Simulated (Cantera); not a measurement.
Input: 1 mol CH4, 0.58 mol NH3, 13 mol H2, 0.33 mol H2O, equilibrated at 1000 Pa.

Equilibrium computed with Cantera from the NASA thermochemical tables; the gas is ideal and each condensed phase is pure. Candidate condensed phases: C, C6H6, C7H8, C8H18, H2O; 136 gas species. Rates play no part.

x: gas mole fraction; n: condensed amount in mol.

```
T (K)   x H2         x H    x CO    x N2       x HCN  x C2H2 (acetylene)       x HNC  n C(graphite)
-----  -----  ----------  ------  ------  ----------  ------------------  ----------  -------------
1600   0.962    0.000533  0.0196  0.0171    0.000263             2.65e-5     6.01e-6          0.664
1650   0.962  (withheld)  0.0196  0.0171  (withheld)          (withheld)  (withheld)          0.662
1700   0.961     0.00144  0.0196  0.0170    0.000468             7.06e-5     1.40e-5          0.659
1750   0.960     0.00228  0.0196  0.0169    0.000609            0.000110     2.06e-5          0.656
1800   0.959  (withheld)  0.0196  0.0168  (withheld)          (withheld)  (withheld)          0.651
1850   0.957     0.00527  0.0196  0.0167    0.000983            0.000250     4.16e-5          0.644
1900   0.955     0.00775  0.0195  0.0165     0.00122            0.000364     5.74e-5          0.636
1950   0.951      0.0112  0.0195  0.0164     0.00150            0.000520     7.78e-5          0.626
2000   0.946      0.0158  0.0195  0.0161     0.00182            0.000727    0.000104          0.613
2050   0.939      0.0220  0.0194  0.0159     0.00218            0.000997    0.000136          0.596
2100   0.931      0.0301  0.0193  0.0156     0.00258             0.00134    0.000175          0.577
2150   0.920      0.0405  0.0192  0.0153     0.00302             0.00178    0.000221          0.553
2200   0.906      0.0536  0.0191  0.0149     0.00350             0.00232    0.000277          0.524
2250   0.889      0.0700  0.0189  0.0145     0.00400             0.00298    0.000340          0.490
```

Q: Complete the blanks.

A: 
- 1650, x H: 0.000891
- 1650, x HCN: 0.000354
- 1650, x C2H2 (acetylene): 4.39e-5
- 1650, x HNC: 9.29e-6
- 1800, x H: 0.00351
- 1800, x HCN: 0.000780
- 1800, x C2H2 (acetylene): 0.000168
- 1800, x HNC: 2.96e-5
